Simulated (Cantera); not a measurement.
Feed: 1 mol CHF3, 0.46 mol CH4, held at 263 Torr.

Equilibrium computed with Cantera from the NASA thermochemical tables; the gas is ideal and each condensed phase is pure. Candidate condensed phases: C, C6H6, C7H8, C8H18; 95 gas species. Gases not in the tables: C2F6 and larger saturated fluorocarbons. Kinetics and transport are ignored. All values below are at 1873 K.

Base state: HF 0.986, CF4 0.0134, CF2 0.000709, F 0.000232, CF3 5.95e-5 (mole fractions); condensed: C(graphite).

Task: What changes in the equilibrium state with this change: CH4 from 0.46 to 0.43 mol?

Result: 
```csv
species,before,after
HF,0.986,0.974
CF4,0.0134,0.0245
CF2,0.000709,0.000957
CF3,5.95e-5,9.32e-5
F,0.000232,0.000270
"C(graphite), mol",1.42,1.36
```
